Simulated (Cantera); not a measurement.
Charge: 1 mol SiCl4, a varied amount of C3H8, 1.2 mol H2, 0.0084 mol C2H2, at 10.0 mbar.

These are equilibrium values from Cantera (NASA tables, ideal gas, pure condensed phases), not measurements of a reactor. Candidate condensed phases: C, C6H6, C7H8, C8H18, Si, SiC; 109 gas species. The tables' values for SiCl3 are old estimates. Equilibrium is a limit: real reactors are often held back by kinetics, nucleation or transport.

Stable condensed phases, one row left out:

```
T in K \ n(C3H8) in mol
         0.049  0.15  0.24  0.34  0.43  0.53  0.63  0.72  0.82  0.92
   1825      A     A     A     A     A     A     A     A     A     A
   1750      A     A     A     A     A     A     A     A     A     A
   1600      B     A     A     A     A     A     A     A     A     A
   1525      B     A     A     A     A     A     A     A     A     A
   1450      B     B     A     A     A     A     A     A     A     A
   1375      B     B     A     A     A     A     A     A     A     A
   1300      B     A     A     A     A     A     A     A     A     A
   1225      B     A     A     A     A     A     A     A     A     A
   1150      B     A     A     A     A     A     A     A     A     A
```

A: C + SiC; B: SiC.

**Question.** Give the row for 1675 K.

**Answer.** 0.049: SiC; 0.15: C + SiC; 0.24: C + SiC; 0.34: C + SiC; 0.43: C + SiC; 0.53: C + SiC; 0.63: C + SiC; 0.72: C + SiC; 0.82: C + SiC; 0.92: C + SiC.
